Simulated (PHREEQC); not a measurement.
0.084 mol of Pyrite (FeS2) reacts with 1 kg of water holding 1.2 mmol/kgw NaHCO3 and 5.5 mmol/kgw Na2SO4 at 25 °C by the database's rate law, with log area 1.5 (m² per mol), exponents 0.67, 0.5 (O2) and -0.11 (H+). O2 is buffered at 0.21 atm. CO2 from the air is kept out. Nothing may precipitate in this run.

The numbers come from PHREEQC with the ion-association model, phreeqc.dat.

Q: Predict pH, dissolved Fe (mol/kgw), dissolved S (mol/kgw) at time (s) = 1.88e7, 2.50e7, 4.69e7.

A: 
```tsv
time (s)	pH	dissolved Fe (mol/kgw)	dissolved S (mol/kgw)
1.88e7	2.31	0.0100	0.0256
2.50e7	2.21	0.0128	0.0311
4.69e7	2.01	0.0215	0.0486
```

Complexes and solids missing from the database can't appear.
